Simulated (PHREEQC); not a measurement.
PHREEQC input (ion-association model, phreeqc.dat):

```
SOLUTION 1
  temp 13
  units mol/kgw
  pH 7 charge
  P 0.18
  Na 0.1819
  S(6) 0.00095
END
```

Output (species under 1e-08 mol/kgw left out):

```
Initial solution 1.

-----------------------------Solution composition------------------------------

	Elements           Molality       Moles

	Na                1.819e-01   1.819e-01
	P                 1.800e-01   1.800e-01
	S(6)              9.500e-04   9.500e-04

----------------------------Description of solution----------------------------

                                       pH  =   4.403      Charge balance
                                       pe  =   4.000
    Specific Conductance (µS/cm,  13°C)  = 8826
                        Density (g/cm³)  =   1.01519
                               Volume (L)  =   1.00644
                        Activity of water  =   0.994
                 Ionic strength (mol/kgw)  =   1.831e-01
                       Mass of water (kg)  =   1.000e+00
                 Total alkalinity (eq/kg)  =  -3.160e-15
                       Temperature (°C)  =  13.00
                  Electrical balance (eq)  =   1.431e-14
 Percent error, 100*(Cat-|An|)/(Cat+|An|)  =   0.00
                               Iterations  =  10
                                  Total H  = 1.113724e+02
                                  Total O  = 5.623002e+01

----------------------------Distribution of species----------------------------

                                               Log       Log       Log    mole V
   Species          Molality    Activity  Molality  Activity     Gamma  cm³/mol

   H+              4.923e-05   3.958e-05    -4.308    -4.403    -0.095      0.00
   H2O             5.551e+01   9.938e-01     1.744    -0.003     0.000     18.03
Na            1.819e-01
   Na+             1.816e-01   1.374e-01    -0.741    -0.862    -0.121     -1.67
   NaSO4-          1.956e-04   1.477e-04    -3.709    -3.831    -0.122     17.43
   NaHPO4-         6.999e-05   5.285e-05    -4.155    -4.277    -0.122     44.74
P             1.800e-01
   H2PO4-          1.787e-01   1.349e-01    -0.748    -0.870    -0.122     33.97
   H3PO4           6.494e-04   6.773e-04    -3.188    -3.169     0.018     46.63
   HPO4-2          6.295e-04   1.973e-04    -3.201    -3.705    -0.504      8.32
   NaHPO4-         6.999e-05   5.285e-05    -4.155    -4.277    -0.122     44.74
S(6)          9.500e-04
   SO4-2           7.535e-04   2.322e-04    -3.123    -3.634    -0.511     13.80
   NaSO4-          1.956e-04   1.477e-04    -3.709    -3.831    -0.122     17.43
   HSO4-           9.240e-07   6.971e-07    -6.034    -6.157    -0.122     39.57

------------------------------Saturation indices-------------------------------

  Phase               SI** log IAP   log K(286 K,   1 atm)

  H2(g)           -16.84    -19.90   -3.07  H2
  H2O(g)           -1.83     -0.00    1.83  H2O
  O2(g)           -53.82    -56.62   -2.79  O2

**For a gas, SI = log10(fugacity). Fugacity = pressure * phi / 1 atm.
  For ideal gases, phi = 1.
```

Precipitation was switched off in this run. At this temperature some constants are extrapolated from 25 °C, and those without enthalpy data are left unchanged. Rows of some solids may be left out of the saturation table. The pe isn't typed and stays at its default of 4, so the indices of metals, sulfur and redox gases mean little. Solids whose constants lack an enthalpy keep their 25 °C log K in the table.
